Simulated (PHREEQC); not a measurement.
Part of a PHREEQC output (ion-association model, phreeqc.dat) (species under 1e-09 mol/kgw left out):

```
Initial solution 1.

-----------------------------Solution composition------------------------------

	Elements           Molality       Moles

	Cl                1.000e-03   1.000e-03
	K                 2.400e-01   2.400e-01
	Na                1.000e-03   1.000e-03
	P                 5.100e-01   5.100e-01

----------------------------Description of solution----------------------------

                                       pH  =   2.242      Charge balance
                                       pe  =   4.000
    Specific Conductance (µS/cm,  90°C)  = 59758
                        Density (g/cm³)  =   0.99981
                               Volume (L)  =   1.05938
                        Activity of water  =   0.987
                 Ionic strength (mol/kgw)  =   2.485e-01
                       Mass of water (kg)  =   1.000e+00
                 Total alkalinity (eq/kg)  =  -2.700e-01
                       Temperature (°C)  =  90.00
                  Electrical balance (eq)  =  -7.741e-10
 Percent error, 100*(Cat-|An|)/(Cat+|An|)  =  -0.00
                               Iterations  =  11
                                  Total H  = 1.123024e+02
                                  Total O  = 5.754622e+01

----------------------------Distribution of species----------------------------

                                               Log       Log       Log    mole V
   Species          Molality    Activity  Molality  Activity     Gamma  cm³/mol

   H+              7.481e-03   5.734e-03    -2.126    -2.242    -0.115      0.00
   H2O             5.551e+01   9.871e-01     1.744    -0.006     0.000     18.66
Cl            1.000e-03
   Cl-             1.000e-03   6.663e-04    -3.000    -3.176    -0.176     17.62
K             2.400e-01
   K+              2.400e-01   1.588e-01    -0.620    -0.799    -0.179     10.55
   KHPO4-          1.119e-06   7.880e-07    -5.951    -6.103    -0.152     36.22
Na            1.000e-03
   Na+             1.000e-03   7.046e-04    -3.000    -3.152    -0.152      0.78
   NaHPO4-         4.964e-09   3.496e-09    -8.304    -8.456    -0.152     65.80
P             5.100e-01
   H3PO4           2.625e-01   2.780e-01    -0.581    -0.556     0.025     49.23
   H2PO4-          2.475e-01   1.743e-01    -0.607    -0.759    -0.152     32.19
   HPO4-2          1.089e-05   2.545e-06    -4.963    -5.594    -0.631      4.81
   KHPO4-          1.119e-06   7.880e-07    -5.951    -6.103    -0.152     36.22
   NaHPO4-         4.964e-09   3.496e-09    -8.304    -8.456    -0.152     65.80

------------------------------Saturation indices-------------------------------

  Phase               SI** log IAP   log K(363 K,   1 atm)

  H2(g)           -12.75    -15.86   -3.12  H2
  H2O(g)           -0.17     -0.01    0.16  H2O
  Halite           -7.94     -6.33    1.61  NaCl
  O2(g)           -40.33    -43.44   -3.11  O2
  Sylvite          -5.14     -3.98    1.17  KCl

**For a gas, SI = log10(fugacity). Fugacity = pressure * phi / 1 atm.
  For ideal gases, phi = 1.
```

Task: What share of the P does its main species hold, and what mean charge does dissolved P carry?

Result: H3PO4 holds 51 % of the P; over all its species the charge per P is -0.49.

Precipitation was switched off in this run. Complexes and solids missing from the database can't appear. Constants without temperature data keep their 25 °C values here. Rows of some solids may be left out of the saturation table. The pe isn't typed and stays at its default of 4, so the indices of metals, sulfur and redox gases mean little. Solids whose constants lack an enthalpy keep their 25 °C log K in the table.
